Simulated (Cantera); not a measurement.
Feed: 1 mol CHF3, 0.044 mol F2, 5.9 mol H2, equilibrated at 2650 K and 50.3 Torr.

Cantera equilibrium calculation (NASA polynomials, part measured and part estimated; ideal gas, pure solids and liquids). Equilibrium is a limit: real reactors are often held back by kinetics, nucleation or transport.

| species | before | after |
|---|---|---|
| H2 | 0.498 | 0.610 |
| HF | 0.363 | 0.389 |
| H | 0.128 | 0.00106 |
| C2H | 0.000243 | 1.60e-9 |
| C3 | 6.68e-5 | <1e-9 |
| C | 1.74e-5 | <1e-9 |
| CF | 1.42e-5 | <1e-9 |
| C4H2 | 7.96e-5 | 7.19e-9 |
| C2H2 (vinylidene) | 1.23e-5 | 2.90e-9 |
| C(graphite), mol | 0.825 | 0.998 |
Gas species are given as mole fractions.

Q: Which change was made?
A) pressure from 50.3 Torr to 100 Torr
B) temperature from 2650 K to 1798.15 K
C) CHF3 replaced by C2F6
D) temperature from 2650 K to 2973.15 K

A: B, temperature from 2650 K to 1798.15 K
